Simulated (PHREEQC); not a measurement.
Part of a PHREEQC output (ion-association model, phreeqc.dat) (species under 1e-09 mol/kgw left out):

```
Initial solution 1.

-----------------------------Solution composition------------------------------

	Elements           Molality       Moles

	Cl                1.500e-02   1.500e-02
	Na                1.500e-02   1.500e-02
	S(6)              3.660e-02   3.660e-02
	Zn                2.800e-02   2.800e-02

----------------------------Description of solution----------------------------

                                       pH  =   2.067      Charge balance
                                       pe  =   4.000
    Specific Conductance (µS/cm,  25°C)  = 8052
                        Density (g/cm³)  =   1.00269
                               Volume (L)  =   1.00354
                        Activity of water  =   0.998
                 Ionic strength (mol/kgw)  =   9.392e-02
                       Mass of water (kg)  =   1.000e+00
                 Total alkalinity (eq/kg)  =  -1.720e-02
                       Temperature (°C)  =  25.00
                  Electrical balance (eq)  =   9.806e-14
 Percent error, 100*(Cat-|An|)/(Cat+|An|)  =   0.00
                               Iterations  =  10
                                  Total H  = 1.110296e+02
                                  Total O  = 5.565262e+01

----------------------------Distribution of species----------------------------

                                               Log       Log       Log    mole V
   Species          Molality    Activity  Molality  Activity     Gamma  cm³/mol

   H+              1.034e-02   8.562e-03    -1.985    -2.067    -0.082      0.00
   H2O             5.551e+01   9.984e-01     1.744    -0.001     0.000     18.07
Cl            1.500e-02
   Cl-             1.474e-02   1.137e-02    -1.832    -1.944    -0.113     18.33
   ZnCl+           2.552e-04   1.974e-04    -3.593    -3.705    -0.111    -14.06
   ZnCl2           2.300e-06   2.350e-06    -5.638    -5.629     0.009    102.03
   ZnCl3-          3.874e-08   2.997e-08    -7.412    -7.523    -0.111     16.52
Na            1.500e-02
   Na+             1.453e-02   1.146e-02    -1.838    -1.941    -0.103     -1.10
   NaSO4-          4.688e-04   3.713e-04    -3.329    -3.430    -0.101     16.22
S(6)          3.660e-02
   SO4-2           1.699e-02   6.465e-03    -1.770    -2.189    -0.420     15.55
   ZnSO4           9.572e-03   9.781e-03    -2.019    -2.010     0.009     21.71
   HSO4-           6.858e-03   5.382e-03    -2.164    -2.269    -0.105     40.53
   Zn(SO4)2-2      1.355e-03   5.140e-04    -2.868    -3.289    -0.421    -11.41
   NaSO4-          4.688e-04   3.713e-04    -3.329    -3.430    -0.101     16.22
Zn            2.800e-02
   Zn+2            1.682e-02   6.454e-03    -1.774    -2.190    -0.416    -24.70
   ZnSO4           9.572e-03   9.781e-03    -2.019    -2.010     0.009     21.71
   Zn(SO4)2-2      1.355e-03   5.140e-04    -2.868    -3.289    -0.421    -11.41
   ZnCl+           2.552e-04   1.974e-04    -3.593    -3.705    -0.111    -14.06
   ZnCl2           2.300e-06   2.350e-06    -5.638    -5.629     0.009    102.03
   ZnCl3-          3.874e-08   2.997e-08    -7.412    -7.523    -0.111     16.52
   ZnOH+           1.052e-09   8.252e-10    -8.978    -9.083    -0.105     (0)

------------------------------Saturation indices-------------------------------

  Phase               SI** log IAP   log K(298 K,   1 atm)

  H2(g)           -12.18    -15.28   -3.10  H2
  H2O(g)           -1.50     -0.00    1.50  H2O
  Halite           -5.46     -3.89    1.57  NaCl
  O2(g)           -58.92    -61.81   -2.89  O2
  Zn(OH)2(e)       -9.56      1.94   11.50  Zn(OH)2

**For a gas, SI = log10(fugacity). Fugacity = pressure * phi / 1 atm.
  For ideal gases, phi = 1.
```

Question: What share of the Zn does its main species hold, and what mean charge does dissolved Zn carry?

Answer: Zn+2 holds 60 % of the Zn; over all its species the charge per Zn is 1.11.

No solid was allowed to form. Complexes and solids missing from the database can't appear. Rows of some solids may be left out of the saturation table. The pe isn't typed and stays at its default of 4, so the indices of metals, sulfur and redox gases mean little. The printed conductance leaves out ions that have no diffusion coefficient in the database.
